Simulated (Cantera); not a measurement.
Input: 1 mol Fe, 12 mol NH₃, 17 mol CO, 0.16 mol H₂S, at 1650 K and 133 Pa.

Equilibrium computed with Cantera from the NASA thermochemical tables; the gas is ideal and each condensed phase is pure. Candidate condensed phases: C, C₆H₆, C₇H₈, C₈H₁₈, Fe, Fe(CO)₅, FeO, Fe(OH)₂, Fe(OH)₃, FeS, FeSO₄, FeS₂, Fe₂O₃, Fe₂(SO₄)₃, Fe₃O₄, H₂O, H₂SO₄, S; 154 gas species. Kinetics and transport are ignored.

Base state: H₂ 0.437, CO 0.411, N₂ 0.145, Fe 0.00203, H 0.00165, S₂ 0.00103, H₂S 0.000959, SH 0.000589 (mole fractions); condensed: Fe(γ).

Problem. What changes in the equilibrium state with this change: NH₃ from 12 to 0.6 mol?

Solution. 
```
species       before     after
----------  --------  --------
CO             0.411     0.920
H₂             0.437    0.0566
N₂             0.145    0.0162
Fe           0.00203   0.00203
CO₂          1.11e-5   7.53e-5
COS          3.07e-5  0.000131
H₂S         0.000959  0.000236
Fe(γ), mol     0.916     0.963
```
